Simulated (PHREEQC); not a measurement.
Part of a PHREEQC output (ion-association model, wateq4f.dat) (species under 1e-09 mol/kgw left out):

```
Initial solution 1.

-----------------------------Solution composition------------------------------

	Elements           Molality       Moles

	As(3)             5.000e-02   5.000e-02
	Cl                2.100e-04   2.100e-04
	Na                5.021e-02   5.021e-02
	P                 1.700e-02   1.700e-02

----------------------------Description of solution----------------------------

                                       pH  =   8.297      Charge balance
                                       pe  =   4.000
                        Activity of water  =   0.998
                 Ionic strength (mol/kgw)  =   6.542e-02
                       Mass of water (kg)  =   1.000e+00
                 Total alkalinity (eq/kg)  =   3.300e-02
                       Temperature (°C)  =  55.00
                  Electrical balance (eq)  =  -5.064e-12
 Percent error, 100*(Cat-|An|)/(Cat+|An|)  =  -0.00
                               Iterations  =   8
                                  Total H  = 1.111635e+02
                                  Total O  = 5.572423e+01

----------------------------Distribution of species----------------------------

                                               Log       Log       Log    mole V
   Species          Molality    Activity  Molality  Activity     Gamma  cm³/mol

   OH-             1.785e-05   1.397e-05    -4.748    -4.855    -0.106     (0)
   H+              6.044e-09   5.048e-09    -8.219    -8.297    -0.078      0.00
   H2O             5.551e+01   9.980e-01     1.744    -0.001     0.000     18.28
As(3)         5.000e-02
   H3AsO3          3.346e-02   3.397e-02    -1.475    -1.469     0.007     (0)
   H2AsO3-         1.654e-02   1.315e-02    -1.782    -1.881    -0.099     (0)
   HAsO3-2         4.207e-08   1.684e-08    -7.376    -7.774    -0.398     (0)
Cl            2.100e-04
   Cl-             2.100e-04   1.647e-04    -3.678    -3.783    -0.105     (0)
Na            5.021e-02
   Na+             4.959e-02   3.956e-02    -1.305    -1.403    -0.098     (0)
   NaHPO4-         6.214e-04   4.998e-04    -3.207    -3.301    -0.095     (0)
P             1.700e-02
   HPO4-2          1.581e-02   6.479e-03    -1.801    -2.188    -0.387     (0)
   NaHPO4-         6.214e-04   4.998e-04    -3.207    -3.301    -0.095     (0)
   H2PO4-          5.622e-04   4.522e-04    -3.250    -3.345    -0.095     (0)
   PO4-3           7.422e-06   9.976e-07    -5.129    -6.001    -0.872     (0)

------------------------------Saturation indices-------------------------------

  Phase               SI** log IAP   log K(328 K,   1 atm)

  Arsenolite       -2.04     -2.94   -0.90  As2O3
  As_native       -27.67    -38.36  -10.69  As
  Claudetite       -2.05     -2.94   -0.88  As2O3
  H2(g)           -24.59    -27.86   -3.27  H2
  H2O(g)           -0.81     -0.00    0.80  H2O
  Halite           -6.83     -5.19    1.64  NaCl
  O2(g)           -24.81    -27.86   -3.05  O2

**For a gas, SI = log10(fugacity). Fugacity = pressure * phi / 1 atm.
  For ideal gases, phi = 1.
```

Question: What share of the As does its main species hold, and what mean charge does dissolved As carry?

Answer: H3AsO3 holds 67 % of the As; over all its species the charge per As is -0.33.

This is a speciation only: nothing precipitates in the calculation. H3PO4, which wateq4f.dat lacks, is added to it with the constant of phreeqc.dat. Away from 25 °C the constants follow the database's enthalpies or fits; those with neither stay at their 25 °C values. Rows of some solids may be left out of the saturation table. The pe isn't typed and stays at its default of 4, so the indices of metals, sulfur and redox gases mean little. Solids whose constants lack an enthalpy keep their 25 °C log K in the table.
